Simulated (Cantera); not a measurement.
Cantera run, input and output.

```python
import numpy as np
import cantera as ct

gas = ct.Solution("gri30.yaml")
gas.TPX = 1323, 160000, {'C2H4': 1, 'O2': 1.43, 'N2': 14.3}
reactor = ct.IdealGasConstPressureReactor(gas, energy="on", clone=False)
net = ct.ReactorNet([reactor])
net.rtol, net.atol = 1e-08, 1e-16
show = ['C2H4', 'O2', 'HCO', 'C2H2', 'H']
times = np.geomspace(4e-06, 0.2, 15)

steps = ct.SolutionArray(gas, extra=["t"])
rows = []
print(f"{'t/s':>10s}{'T/K':>9s}{'P/Pa':>11s}" + "".join(f"{s:>11s}" for s in show))
for t in times:
    while net.time < t:
        t_next = net.step()
        steps.append(gas.state, t=t_next)
    rows.append([np.interp(t, steps.t, y) for y in (steps.T, steps.P, *steps(*show).X.T)])
    print(f"{t:10.3e}{rows[-1][0]:9.1f}{rows[-1][1]:11.4g}" + "".join(f"{x:11.3e}" for x in rows[-1][2:]))
rate = np.gradient(steps.T, steps.t)
print("integrator steps:", len(steps.t))
if steps.T.max() > steps.T[0] + 200:
    print(f"time of steepest temperature rise: {steps.t[rate.argmax()]:.4e} s")
gas.TPX = 1323, 160000, {'C2H4': 1, 'O2': 1.43, 'N2': 14.3}
gas.equilibrate("HP")
print(f"equilibrium (HP): T = {gas.T:.1f} K  " + "  ".join(f"{s} {gas[s].X[0]:.3e}" for s in show))
```

Output:

```
       t/s      T/K       P/Pa       C2H4         O2        HCO       C2H2          H
 4.000e-06   1323.0    1.6e+05  5.977e-02  8.548e-02  5.490e-12  8.654e-08  8.106e-11
 8.664e-06   1323.0    1.6e+05  5.977e-02  8.548e-02  1.811e-11  1.875e-07  2.737e-10
 1.876e-05   1323.0    1.6e+05  5.977e-02  8.548e-02  1.297e-10  4.070e-07  1.971e-09
 4.064e-05   1323.0    1.6e+05  5.977e-02  8.547e-02  6.784e-09  9.405e-07  1.030e-07
 8.803e-05   1532.7    1.6e+05  3.435e-02  5.678e-02  1.056e-04  2.635e-03  7.288e-04
 1.907e-04   2063.4    1.6e+05  1.714e-05  1.596e-04  3.327e-07  7.240e-03  1.162e-03
 4.130e-04   2071.3    1.6e+05  7.570e-06  3.603e-06  6.472e-08  6.702e-03  5.198e-04
 8.944e-04   2071.8    1.6e+05  6.783e-06  7.021e-08  5.421e-08  6.132e-03  4.857e-04
 1.937e-03   2070.5    1.6e+05  5.765e-06  5.229e-08  4.924e-08  5.161e-03  4.888e-04
 4.196e-03   2067.4    1.6e+05  3.967e-06  4.466e-08  4.185e-08  3.660e-03  4.914e-04
 9.088e-03   2063.1    1.6e+05  1.859e-06  3.669e-08  3.379e-08  1.846e-03  4.920e-04
 1.968e-02   2059.0    1.6e+05  3.758e-07  3.061e-08  2.726e-08  4.493e-04  4.880e-04
 4.263e-02   2057.1    1.6e+05  1.083e-08  2.884e-08  2.452e-08  1.794e-05  4.899e-04
 9.234e-02   2057.1    1.6e+05  4.871e-12  3.088e-08  2.521e-08  8.540e-09  5.086e-04
 2.000e-01   2057.3    1.6e+05  5.233e-17  3.112e-08  2.528e-08  9.195e-14  5.102e-04
integrator steps: 1727
time of steepest temperature rise: 8.8006e-05 s
equilibrium (HP): T = 2057.5 K  C2H4 3.877e-17  O2 3.119e-08  HCO 2.528e-08  C2H2 6.821e-14  H 5.104e-04
```

Cantera simulation using GRI-Mech 3.0 (53 species, 325 reactions); the numbers are that mechanism's predictions, not measurements. GRI-Mech 3.0 was tuned for natural gas; its chemistry of ethylene as a main component is partial and can be far from experiment.
